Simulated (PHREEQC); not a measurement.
2.3 g of hydrous ferric oxide (600 m²/g; 0.2 weak and 0.005 strong sites per Fe, Dzombak-Morel constants, diffuse double layer) in 1 kg of water with 0.01 mol/kgw of an inert sodium salt and 7.1e-05 mol/kgw NaAsO2 and 2.6e-05 mol/kgw NaH2PO4, at 25 °C; the pH is set by adding NaOH or the inert anion's acid. No oxygen is let in. The system is closed to CO2. No solid was allowed to form.

Base run: PHREEQC, ion-association model, wateq4f.dat. Each further column changes one thing. The table gives As sorbed (%).

```tsv
pH	base	no electrostatic term (-no_edl)	background salt from 0.01 to 0.001 mol/kgw	oxide from 2.3 to 12 g/kgw
3	99.3	___	99.7	99.8
4	99.8	___	99.9	100.0
5	99.9	___	99.9	100.0
6	99.9	___	99.9	100.0
7	99.9	99.8	99.9	100.0
8	99.9	99.9	99.9	100.0
9	99.8	99.7	99.8	100.0
10	99.1	92.0	99.2	99.8
11	91.5	___	92.6	___
```

Question: Complete the blanks.

Answer: 
- 3, no electrostatic term (-no_edl): 6.4
- 4, no electrostatic term (-no_edl): 40.3
- 5, no electrostatic term (-no_edl): 87.0
- 6, no electrostatic term (-no_edl): 98.5
- 11, no electrostatic term (-no_edl): 18.8
- 11, oxide from 2.3 to 12 g/kgw: 98.2

H3PO4, which wateq4f.dat lacks, is added to it with the constant of phreeqc.dat. The oxide is taken as insoluble; below pH 4 it would dissolve.
